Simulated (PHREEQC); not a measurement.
Part of a PHREEQC output (ion-association model, phreeqc.dat) (species under 1e-09 mol/kgw left out):

```
Initial solution 1.

-----------------------------Solution composition------------------------------

	Elements           Molality       Moles

	C(4)              1.200e-03   1.200e-03
	Cl                4.200e-05   4.200e-05
	Li                4.200e-05   4.200e-05
	N(-3)             3.000e-03   3.000e-03
	Na                1.200e-03   1.200e-03

----------------------------Description of solution----------------------------

                                       pH  =   9.421      Charge balance
                                       pe  =   4.000
    Specific Conductance (µS/cm,  50°C)  = 303
                        Density (g/cm³)  =   0.98809
                               Volume (L)  =   1.01221
                        Activity of water  =   1.000
                 Ionic strength (mol/kgw)  =   1.795e-03
                       Mass of water (kg)  =   1.000e+00
                 Total alkalinity (eq/kg)  =   4.200e-03
                       Total CO2 (mol/kg)  =   1.200e-03
                       Temperature (°C)  =  50.00
                  Electrical balance (eq)  =  -1.163e-11
 Percent error, 100*(Cat-|An|)/(Cat+|An|)  =  -0.00
                               Iterations  =   6
                                  Total H  = 1.110229e+02
                                  Total O  = 5.550997e+01

----------------------------Distribution of species----------------------------

                                               Log       Log       Log    mole V
   Species          Molality    Activity  Molality  Activity     Gamma  cm³/mol

   OH-             1.517e-04   1.443e-04    -3.819    -3.841    -0.022     -3.78
   H2O             5.551e+01   9.999e-01     1.744    -0.000     0.000     18.23
C(4)          1.200e-03
   HCO3-           9.859e-04   9.392e-04    -3.006    -3.027    -0.021     25.72
   CO3-2           2.012e-04   1.657e-04    -3.696    -3.781    -0.084     -5.25
   NaCO3-          1.174e-05   1.117e-05    -4.930    -4.952    -0.021      0.02
   CO2             6.877e-07   6.879e-07    -6.163    -6.162     0.000     35.66
   NaHCO3          5.240e-07   5.242e-07    -6.281    -6.280     0.000      1.80
Cl            4.200e-05
   Cl-             4.200e-05   3.997e-05    -4.377    -4.398    -0.022     18.25
Li            4.200e-05
   Li+             4.200e-05   4.003e-05    -4.377    -4.398    -0.021     -1.99
N(-3)         3.000e-03
   NH3             2.636e-03   2.637e-03    -2.579    -2.579     0.000     24.87
   NH4+            3.639e-04   3.460e-04    -3.439    -3.461    -0.022     18.30
Na            1.200e-03
   Na+             1.188e-03   1.131e-03    -2.925    -2.947    -0.021     -0.51
   NaCO3-          1.174e-05   1.117e-05    -4.930    -4.952    -0.021      0.02
   NaHCO3          5.240e-07   5.242e-07    -6.281    -6.280     0.000      1.80

------------------------------Saturation indices-------------------------------

  Phase               SI** log IAP   log K(323 K,   1 atm)

  CO2(g)           -4.45     -6.16   -1.71  CO2
  H2(g)           -26.96    -30.09   -3.14  H2
  H2O(g)           -0.92     -0.00    0.92  H2O
  Halite           -8.93     -7.34    1.59  NaCl
  NH3(g)           -3.90     -2.58    1.32  NH3
  O2(g)           -21.72    -24.75   -3.03  O2

**For a gas, SI = log10(fugacity). Fugacity = pressure * phi / 1 atm.
  For ideal gases, phi = 1.
```

### Question
What share of the N does its main species hold, and what mean charge does dissolved N carry?

### Answer
NH3 holds 88 % of the N; over all its species the charge per N is 0.12.

Precipitation was switched off in this run. At this temperature some constants are extrapolated from 25 °C, and those without enthalpy data are left unchanged. Rows of some solids may be left out of the saturation table. The pe isn't typed and stays at its default of 4, so the indices of metals, sulfur and redox gases mean little. Solids whose constants lack an enthalpy keep their 25 °C log K in the table.
